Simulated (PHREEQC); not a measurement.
Solution (38 °C): 0.0014 mol NH3, 7.5e-05 mol NaAlO2 and 0.21 mol Na2CO3 per kg of water. Closed to the air; pH follows from the charge balance.

Equilibrium calculation in PHREEQC: ion-association model, wateq4f.dat.

Q: Give the saturation index SI = log(IAP/K) of Natron (Na2CO3:10H2O), Al(OH)3(a) (Al(OH)3), Nahcolite (NaHCO3), Gibbsite (Al(OH)3), before anything precipitates. Which could form?

A: Natron -2.44; Al(OH)3(a) -3.91; Nahcolite -2.87; Gibbsite -1.33. All of them are undersaturated. (pH 11.01.)

Away from 25 °C the constants follow the database's enthalpies or fits; those with neither stay at their 25 °C values.

A positive SI says that a solid can form, not how fast.
